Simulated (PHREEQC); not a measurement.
PHREEQC input (ion-association model, phreeqc.dat):

```
SOLUTION 1
  temp 20
  units mmol/kgw
  pH 7 charge
  Si 5.4
  F 32.4
  Na 10.8
END
```

Output (species under 1e-12 mol/kgw left out):

```
Initial solution 1.

-----------------------------Solution composition------------------------------

	Elements           Molality       Moles

	F                 3.240e-02   3.240e-02
	Na                1.080e-02   1.080e-02
	Si                5.400e-03   5.400e-03

----------------------------Description of solution----------------------------

                                       pH  =   3.188      Charge balance
                                       pe  =   4.000
    Specific Conductance (µS/cm,  20°C)  = 723
                        Density (g/cm³)  =   0.99902
                               Volume (L)  =   1.00203
                        Activity of water  =   1.000
                 Ionic strength (mol/kgw)  =   1.639e-02
                       Mass of water (kg)  =   1.000e+00
                 Total alkalinity (eq/kg)  =  -2.160e-02
                       Temperature (°C)  =  20.00
                  Electrical balance (eq)  =   1.484e-12
 Percent error, 100*(Cat-|An|)/(Cat+|An|)  =   0.00
                               Iterations  =   9
                                  Total H  = 1.110166e+02
                                  Total O  = 5.550831e+01

----------------------------Distribution of species----------------------------

                                               Log       Log       Log    mole V
   Species          Molality    Activity  Molality  Activity     Gamma  cm³/mol

   H+              7.223e-04   6.482e-04    -3.141    -3.188    -0.047      0.00
   OH-             1.202e-11   1.056e-11   -10.920   -10.976    -0.056     -4.23
   H2O             5.551e+01   9.997e-01     1.744    -0.000     0.000     18.05
F             3.240e-02
   SiF6-2          4.876e-03   2.979e-03    -2.312    -2.526    -0.214     42.57
   F-              1.752e-03   1.539e-03    -2.756    -2.813    -0.056     -1.30
   HF              1.363e-03   1.368e-03    -2.865    -2.864     0.002     12.26
   HF2-            8.790e-06   7.746e-06    -5.056    -5.111    -0.055     21.90
   NaF             8.407e-06   8.438e-06    -5.075    -5.074     0.002      7.06
Na            1.080e-02
   Na+             1.079e-02   9.531e-03    -1.967    -2.021    -0.054     -1.62
   NaF             8.407e-06   8.438e-06    -5.075    -5.074     0.002      7.06
Si            5.400e-03
   SiF6-2          4.876e-03   2.979e-03    -2.312    -2.526    -0.214     42.57
   H4SiO4          5.235e-04   5.255e-04    -3.281    -3.279     0.002     52.53
   H3SiO4-         1.135e-10   9.988e-11    -9.945   -10.001    -0.055     27.92

------------------------------Saturation indices-------------------------------

  Phase               SI** log IAP   log K(293 K,   1 atm)

  Chalcedony        0.33     -3.28   -3.61  SiO2
  H2(g)           -14.42    -17.50   -3.09  H2
  H2O(g)           -1.63     -0.00    1.63  H2O
  O2(g)           -56.16    -59.01   -2.85  O2
  Quartz            0.78     -3.28   -4.06  SiO2
  SiO2(a)          -0.53     -3.28   -2.75  SiO2

**For a gas, SI = log10(fugacity). Fugacity = pressure * phi / 1 atm.
  For ideal gases, phi = 1.
```

Precipitation was switched off in this run. The solution is supersaturated, for example in Quartz (slow to form), Chalcedony (slow to form), so a real one may precipitate; this is no full list. Complexes and solids missing from the database can't appear. SiF6-2 is the database's only silicon fluoride. Rows of some solids may be left out of the saturation table. The pe isn't typed and stays at its default of 4, so the indices of metals, sulfur and redox gases mean little. The printed conductance leaves out ions that have no diffusion coefficient in the database.
